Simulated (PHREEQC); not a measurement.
A made-up water analysis in mg/L, 25 °C, pH 6.26, pe 9.9:

| constituent | mg/L |
|---|---|
| Na | 177 |
| K | 58.4 |
| Ca | 1380 |
| Mg | 250 |
| Cl | 2180 |
| S(6) as SO4 | 270 |
| Alkalinity as HCO3 | 1720 |
| Cu(2) | 0.87 |

Cl is adjusted to close the charge balance.
Valence states are taken as typed.

Model: ion-association model, wateq4f.dat, run in PHREEQC.

Q: Give the saturation index SI = log(IAP/K) of Magnesite (MgCO3), Gypsum (CaSO4:2H2O), Atacamite (Cu2(OH)3Cl), before anything precipitates. Which could form?

A: Magnesite -0.24; Gypsum -0.70; Atacamite -2.34. All of them are undersaturated. (pH 6.26.)

A positive SI says that a solid can form, not how fast.
